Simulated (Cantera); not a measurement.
Cantera run:

```python
import numpy as np
import cantera as ct

gas_names = """
    C CH CH2 CH3 CH2OH CH3O CH4 CH3OH CN CO CO2 COOH C2 C2H CHCO,ketyl C2H2,acetylene C2H2,vinylidene
    CH2CO,ketene C2H3,vinyl CH3CN CH3CO,acetyl C2H4 C2H4O,ethylen CH3CHO,ethanal CH3COOH (HCOOH)2 C2H5
    C2H6 CH3OCH3 C2H5OH CCN CNC C2N2 C2O C3 C3H3,propargyl C3H4,allene C3H4,propyne C3H4,cyclo-
    C3H5,allyl C3H6,propylene C3H6,cyclo- C3H6O C3H7,n-propyl C3H7,i-propyl C3H8 C3H8O,1propanol
    C3H8O,2propanol C3O2 C4 C4H2 C4H4,1,3-cyclo- C4H6,butadiene C4H6,2-butyne C4H6,cyclo- C4H8,1-butene
    C4H8,cis2-buten C4H8,tr2-butene C4H8,isobutene C4H8,cyclo- (CH3COOH)2 C4H9,n-butyl C4H9,i-butyl
    C4H9,s-butyl C4H9,t-butyl C4H10,isobutane C4H10,n-butane C4N2 C5 C5H6,1,3cyclo- C5H8,cyclo-
    C5H10,1-pentene C5H10,cyclo- C5H11,pentyl C5H11,t-pentyl C5H12,n-pentane C5H12,i-pentane
    CH3C(CH3)2CH3 C6H2 C6H5,phenyl C6H5O,phenoxy C6H6 C6H5OH,phenol C6H10,cyclo- C6H12,1-hexene
    C6H12,cyclo- C6H13,n-hexyl C7H7,benzyl C7H8 C7H8O,cresol C7H14,1-heptene C7H15,n-heptyl
    C7H16,n-heptane C8H8,styrene C8H10,ethylbenz C8H16,1-octene C8H17,n-octyl C8H18,isooctane
    C8H18,n-octane C9H19,n-nonyl C10H8,naphthale C10H21,n-decyl C12H9,o-bipheny C12H10,bipheny H HCN HCO
    HCCN HNC HNCO HNO HNO2 HNO3 HO2 H2 HCHO,formaldehy HCOOH H2O H2O2 N NCO NH NH2 NH3 NH2OH NO NO2 NO3
    N2 N2H2 N2H4 N2O O OH O2 O3 Si SiC SiC2 SiC4H12 SiH SiH2 SiH3 SiH4 SiN SiO SiO2 Si2 Si2C Si2N Si3
""".split()
cond_names = """
    C(gr) C6H6(L) C7H8(L) C8H18(L),n-octa H2O(s) H2O(L) Si(cr) Si(L) SiC(b) SiO2(Lqz) SiO2(hqz) SiO2(L)
    Si2N2O(s) Si3N4(a)
""".split()


def load(file, names, dense=False):
    # The tables refer to 1 bar. Condensed volumes are neglected.
    table = {s.name: s for s in ct.Species.list_from_file(file)}
    out = []
    for n in names:
        d = dict(table[n].input_data)
        d["thermo"] = dict(d["thermo"], **{"reference-pressure": 1e5})
        if dense:
            d["equation-of-state"] = {"model": "constant-volume", "density": "1e6 g/cm^3"}
        out.append(ct.Species.from_dict(d))
    return out


gas = ct.Solution(thermo="ideal-gas", species=load("nasa_gas.yaml", gas_names))
cond = {s.name: ct.Solution(thermo="fixed-stoichiometry", species=[s], name=s.name)
        for s in load("nasa_condensed.yaml", cond_names, dense=True)}
atoms = {
    'SiO2': {'Si': 1, 'O': 2},
    'CH4': {'C': 1, 'H': 4},
    'N2': {'N': 2},
}
top_T = {'C(gr)': 4500, 'SiC(b)': 3050, 'Si2N2O(s)': 2100, 'Si3N4(a)': 2400}  # K; cautious upper limits of use, not melting points


def equilibrate(T, P, feed):
    n = {}
    for name, mol in feed.items():
        for a, k in atoms[name].items():
            n[a] = n.get(a, 0.0) + k * mol
    gas.TPX = T, P, n
    mass = sum(n.values()) * gas.mean_molecular_weight
    gas.equilibrate("TP")
    valid = [c for c in cond.values() if c.min_temp <= T <= top_T.get(c.name, c.max_temp)]
    mix = ct.Mixture([(gas, mass / gas.mean_molecular_weight)] + [(c, 0.0) for c in valid])
    mix.T, mix.P = T, P
    mix.equilibrate("TP", solver="vcs", rtol=1e-11, max_steps=5000)
    return mix


results = []
feed = {'SiO2': 1, 'CH4': 3.3, 'N2': 4.2}  # mol
for P in [10, 32, 100, 320, 1000, 3200, 10000, 32000, 100000, 320000, 1000000]:
    for T in [1373, 1423, 1473, 1523, 1573, 1623, 1673, 1723, 1773]:
        mix = equilibrate(T, P, feed)
        results.append((T, P, feed, dict(zip(mix.species_names, mix.species_moles))))

for T, P, feed, n in results:
    print(f"{T:7g} {P:10.4g}  " + (" + ".join(c for c in cond_names if n.get(c, 0) > 1e-12) or "gas only"))
```

Result:

```
   1373         10  C(gr) + SiC(b)
   1423         10  C(gr) + SiC(b)
   1473         10  C(gr) + SiC(b)
   1523         10  C(gr) + SiC(b)
   1573         10  C(gr) + SiC(b)
   1623         10  C(gr) + SiC(b)
   1673         10  C(gr) + SiC(b)
   1723         10  C(gr) + SiC(b)
   1773         10  C(gr) + SiC(b)
   1373         32  C(gr) + SiC(b)
   1423         32  C(gr) + SiC(b)
   1473         32  C(gr) + SiC(b)
   1523         32  C(gr) + SiC(b)
   1573         32  C(gr) + SiC(b)
   1623         32  C(gr) + SiC(b)
   1673         32  C(gr) + SiC(b)
   1723         32  C(gr) + SiC(b)
   1773         32  C(gr) + SiC(b)
   1373        100  C(gr) + Si2N2O(s)
   1423        100  C(gr) + SiC(b)
   1473        100  C(gr) + SiC(b)
   1523        100  C(gr) + SiC(b)
   1573        100  C(gr) + SiC(b)
   1623        100  C(gr) + SiC(b)
   1673        100  C(gr) + SiC(b)
   1723        100  C(gr) + SiC(b)
   1773        100  C(gr) + SiC(b)
   1373        320  C(gr) + Si2N2O(s)
   1423        320  C(gr) + Si2N2O(s)
   1473        320  C(gr) + SiC(b)
   1523        320  C(gr) + SiC(b)
   1573        320  C(gr) + SiC(b)
   1623        320  C(gr) + SiC(b)
   1673        320  C(gr) + SiC(b)
   1723        320  C(gr) + SiC(b)
   1773        320  C(gr) + SiC(b)
   1373       1000  C(gr) + Si2N2O(s)
   1423       1000  C(gr) + Si2N2O(s)
   1473       1000  C(gr) + Si2N2O(s)
   1523       1000  C(gr) + SiC(b)
   1573       1000  C(gr) + SiC(b)
   1623       1000  C(gr) + SiC(b)
   1673       1000  C(gr) + SiC(b)
   1723       1000  C(gr) + SiC(b)
   1773       1000  C(gr) + SiC(b)
   1373       3200  C(gr) + Si2N2O(s)
   1423       3200  C(gr) + Si2N2O(s)
   1473       3200  C(gr) + Si2N2O(s)
   1523       3200  C(gr) + Si2N2O(s)
   1573       3200  C(gr) + Si2N2O(s)
   1623       3200  C(gr) + SiC(b)
   1673       3200  C(gr) + SiC(b)
   1723       3200  C(gr) + SiC(b)
   1773       3200  C(gr) + SiC(b)
   1373      1e+04  C(gr) + Si2N2O(s)
   1423      1e+04  C(gr) + Si2N2O(s)
   1473      1e+04  C(gr) + Si2N2O(s)
   1523      1e+04  C(gr) + Si2N2O(s)
   1573      1e+04  C(gr) + Si2N2O(s)
   1623      1e+04  C(gr) + Si2N2O(s)
   1673      1e+04  C(gr) + SiC(b)
   1723      1e+04  C(gr) + SiC(b)
   1773      1e+04  C(gr) + SiC(b)
   1373    3.2e+04  C(gr) + Si2N2O(s)
   1423    3.2e+04  C(gr) + Si2N2O(s)
   1473    3.2e+04  C(gr) + Si2N2O(s)
   1523    3.2e+04  C(gr) + Si2N2O(s)
   1573    3.2e+04  C(gr) + Si2N2O(s)
   1623    3.2e+04  C(gr) + Si2N2O(s)
   1673    3.2e+04  C(gr) + Si2N2O(s)
   1723    3.2e+04  C(gr) + Si2N2O(s)
   1773    3.2e+04  C(gr) + SiC(b)
   1373      1e+05  C(gr) + SiO2(hqz) + Si2N2O(s)
   1423      1e+05  C(gr) + Si2N2O(s)
   1473      1e+05  C(gr) + Si2N2O(s)
   1523      1e+05  C(gr) + Si2N2O(s)
   1573      1e+05  C(gr) + Si2N2O(s)
   1623      1e+05  C(gr) + Si2N2O(s)
   1673      1e+05  C(gr) + Si2N2O(s)
   1723      1e+05  C(gr) + Si2N2O(s)
   1773      1e+05  C(gr) + Si2N2O(s)
   1373    3.2e+05  C(gr) + SiO2(hqz) + Si2N2O(s)
   1423    3.2e+05  C(gr) + SiO2(hqz) + Si2N2O(s)
   1473    3.2e+05  C(gr) + SiO2(hqz) + Si2N2O(s)
   1523    3.2e+05  C(gr) + Si2N2O(s)
   1573    3.2e+05  C(gr) + Si2N2O(s)
   1623    3.2e+05  C(gr) + Si2N2O(s)
   1673    3.2e+05  C(gr) + Si2N2O(s)
   1723    3.2e+05  C(gr) + Si2N2O(s)
   1773    3.2e+05  C(gr) + Si2N2O(s)
   1373      1e+06  C(gr) + SiO2(hqz) + Si2N2O(s)
   1423      1e+06  C(gr) + SiO2(hqz) + Si2N2O(s)
   1473      1e+06  C(gr) + SiO2(hqz) + Si2N2O(s)
   1523      1e+06  C(gr) + SiO2(hqz) + Si2N2O(s)
   1573      1e+06  C(gr) + SiO2(hqz) + Si2N2O(s)
   1623      1e+06  C(gr) + Si2N2O(s)
   1673      1e+06  C(gr) + Si2N2O(s)
   1723      1e+06  C(gr) + Si2N2O(s)
   1773      1e+06  C(gr) + Si2N2O(s)
```

Method: chemical equilibrium by Gibbs-energy minimisation in Cantera with the NASA 1993 tables (ideal gas, pure condensed phases). N2 is the only nitrogen source here; it is nearly inert below about 1500 K, so the nitride shown seldom forms there in practice. Mutual solubility and eutectic melting of coexisting phases are not modelled. The tables hold silica as quartz up to 1696 K and as liquid above; real silica turns to tridymite and cristobalite and melts near 1996 K.
